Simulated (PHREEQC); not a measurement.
Part of a PHREEQC output (ion-association model, wateq4f.dat) (species under 1e-09 mol/kgw left out):

```
Initial solution 1.

-----------------------------Solution composition------------------------------

	Elements           Molality       Moles

	B                 5.600e-05   5.600e-05
	Cl                4.100e-04   4.100e-04
	F                 5.560e-01   5.560e-01
	N(-3)             1.700e-01   1.700e-01
	Si                3.600e-02   3.600e-02

----------------------------Description of solution----------------------------

                                       pH  =   2.724      Charge balance
                                       pe  =   4.000
                        Activity of water  =   0.992
                 Ionic strength (mol/kgw)  =   2.084e-01
                       Mass of water (kg)  =   1.000e+00
                 Total alkalinity (eq/kg)  =  -3.864e-01
                       Temperature (°C)  =   3.20
                  Electrical balance (eq)  =  -2.802e-10
 Percent error, 100*(Cat-|An|)/(Cat+|An|)  =  -0.00
                               Iterations  =  15
                                  Total H  = 1.119347e+02
                                  Total O  = 5.550622e+01

----------------------------Distribution of species----------------------------

                                               Log       Log       Log    mole V
   Species          Molality    Activity  Molality  Activity     Gamma  cm³/mol

   H+              2.359e-03   1.889e-03    -2.627    -2.724    -0.096      0.00
   H2O             5.551e+01   9.921e-01     1.744    -0.003     0.000     18.02
B             5.600e-05
   BF4-            5.587e-05   3.829e-05    -4.253    -4.417    -0.164     (0)
   BF3OH-          1.297e-07   8.887e-08    -6.887    -7.051    -0.164     (0)
Cl            4.100e-04
   Cl-             4.100e-04   2.936e-04    -3.387    -3.532    -0.145     (0)
F             5.560e-01
   HF              1.001e-01   1.050e-01    -1.000    -0.979     0.021     (0)
   F-              7.571e-02   5.383e-02    -1.121    -1.269    -0.148     (0)
   H2F2            5.780e-02   6.064e-02    -1.238    -1.217     0.021     (0)
   SiF6-2          3.600e-02   1.095e-02    -1.444    -1.960    -0.517     (0)
   HF2-            2.418e-02   1.719e-02    -1.617    -1.765    -0.148     (0)
   BF4-            5.587e-05   3.829e-05    -4.253    -4.417    -0.164     (0)
   BF3OH-          1.297e-07   8.887e-08    -6.887    -7.051    -0.164     (0)
N(-3)         1.700e-01
   NH4+            1.700e-01   1.279e-01    -0.770    -0.893    -0.124     (0)
   NH3             7.288e-09   7.288e-09    -8.137    -8.137     0.000     (0)
Si            3.600e-02
   SiF6-2          3.600e-02   1.095e-02    -1.444    -1.960    -0.517     (0)

------------------------------Saturation indices-------------------------------

  Phase               SI** log IAP   log K(276 K,   1 atm)

  Chalcedony      -10.75    -14.58   -3.82  SiO2
  Cristobalite    -10.67    -14.58   -3.91  SiO2
  H2(g)           -13.45    -16.50   -3.05  H2
  H2O(g)           -2.12     -0.00    2.12  H2O
  NH3(g)          -10.38     -8.14    2.24  NH3
  O2(g)           -64.29    -66.99   -2.70  O2
  Quartz          -10.25    -14.58   -4.33  SiO2
  Silicagel       -11.30    -14.58   -3.27  SiO2
  SiO2(a)         -11.67    -14.58   -2.91  SiO2

**For a gas, SI = log10(fugacity). Fugacity = pressure * phi / 1 atm.
  For ideal gases, phi = 1.
```

Question: What share of the F does its main species hold, and what mean charge does dissolved F carry?

Answer: SiF6-2 holds 39 % of the F; over all its species the charge per F is -0.31.

This is a speciation only: nothing precipitates in the calculation. wateq4f.dat counts part of the HF as a dimer, H2F2, which phreeqc.dat doesn't know; its constant is uncertain. Away from 25 °C the constants follow the database's enthalpies or fits; those with neither stay at their 25 °C values. SiF6-2 is the database's only silicon fluoride. Real BF4- forms and hydrolyses slowly; the run takes it at equilibrium. Rows of some solids may be left out of the saturation table. The pe isn't typed and stays at its default of 4, so the indices of metals, sulfur and redox gases mean little. Solids whose constants lack an enthalpy keep their 25 °C log K in the table.
